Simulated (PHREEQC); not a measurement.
Part of a PHREEQC output (ion-association model, wateq4f.dat) (species under 1e-09 mol/kgw left out):

```
Initial solution 1.

-----------------------------Solution composition------------------------------

	Elements           Molality       Moles

	F                 1.310e-01   1.310e-01
	N(-3)             6.500e-02   6.500e-02

----------------------------Description of solution----------------------------

                                       pH  =   3.166      Charge balance
                                       pe  =   4.000
                        Activity of water  =   0.997
                 Ionic strength (mol/kgw)  =   6.581e-02
                       Mass of water (kg)  =   1.000e+00
                 Total alkalinity (eq/kg)  =  -6.600e-02
                       Temperature (°C)  =  25.00
                  Electrical balance (eq)  =  -6.135e-14
 Percent error, 100*(Cat-|An|)/(Cat+|An|)  =  -0.00
                               Iterations  =   8
                                  Total H  = 1.113384e+02
                                  Total O  = 5.550622e+01

----------------------------Distribution of species----------------------------

                                               Log       Log       Log    mole V
   Species          Molality    Activity  Molality  Activity     Gamma  cm³/mol

   H+              8.106e-04   6.829e-04    -3.091    -3.166    -0.074      0.00
   H2O             5.551e+01   9.969e-01     1.744    -0.001     0.000     18.07
F             1.310e-01
   F-              5.603e-02   4.440e-02    -1.252    -1.353    -0.101     (0)
   HF              4.479e-02   4.548e-02    -1.349    -1.342     0.007     (0)
   HF2-            9.778e-03   7.748e-03    -2.010    -2.111    -0.101     (0)
   H2F2            5.309e-03   5.390e-03    -2.275    -2.268     0.007     (0)
N(-3)         6.500e-02
   NH4+            6.500e-02   5.234e-02    -1.187    -1.281    -0.094     (0)
   NH3             4.368e-08   4.368e-08    -7.360    -7.360     0.000     (0)

------------------------------Saturation indices-------------------------------

  Phase               SI** log IAP   log K(298 K,   1 atm)

  H2(g)           -14.33    -17.48   -3.15  H2
  H2O(g)           -1.51     -0.00    1.51  H2O
  NH3(g)           -9.13     -7.36    1.77  NH3
  O2(g)           -54.53    -57.42   -2.89  O2

**For a gas, SI = log10(fugacity). Fugacity = pressure * phi / 1 atm.
  For ideal gases, phi = 1.
```

Task: What share of the F does its main species hold, and what mean charge does dissolved F carry?

Result: F- holds 43 % of the F; over all its species the charge per F is -0.50.

No solid was allowed to form. wateq4f.dat counts part of the HF as a dimer, H2F2, which phreeqc.dat doesn't know; its constant is uncertain. Rows of some solids may be left out of the saturation table. The pe isn't typed and stays at its default of 4, so the indices of metals, sulfur and redox gases mean little.
